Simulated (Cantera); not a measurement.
**Reactions in the system H-O-Sr**

Cantera with NASA thermochemical tables; ideal gases at 1 bar, condensed phases pure. Values are per mole of reaction as written; species without (g) are pure solids or liquids, kept so even where they would boil at 1 bar.

2 Sr(OH)2 = 2 SrO + 2 H(g) + H2O2(g)

| T (K) | ΔH° (kJ) | ΔS° (J/K) | ΔG° (kJ) | log10 K |
|---|---|---|---|---|
| 2523 | 858.0 | 213.6 | 319.1 | -6.61 |
| 2573 | 854.9 | 212.4 | 308.5 | -6.26 |
| 2623 | 851.8 | 211.2 | 297.9 | -5.93 |
| 2673 | 848.7 | 210.0 | 287.3 | -5.61 |
| 2723 | 845.7 | 208.9 | 276.9 | -5.31 |
| 2773 | 842.7 | 207.8 | 266.4 | -5.02 |
| 2823 | 839.7 | 206.7 | 256.1 | -4.74 |
| 2873 | 836.8 | 205.7 | 245.8 | -4.47 |
